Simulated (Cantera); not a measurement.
Charge: 1 mol toluene, 0.47 mol NH3, 1.8 mol H2O, equilibrated at 900 K and 0.00280 bar.

Equilibrium computed with Cantera from the NASA thermochemical tables; the gas is ideal and each condensed phase is pure. Rates play no part.

```tsv
species	before	after
H2	0.761	0.547
CO	0.209	0.176
H2O	0.00108	0.123
CO2	0.000682	0.0911
N2	0.0276	0.0628
CH4	0.000506	1.39e-6
C(graphite), mol	5.21	0
```
Gas species are given as mole fractions.

### Question
Which change was made?
A) toluene replaced by C
B) toluene replaced by C2H6
C) pressure from 0.00280 bar to 0.0100 bar
D) temperature from 900 K to 1873 K

### Answer
A, toluene replaced by C
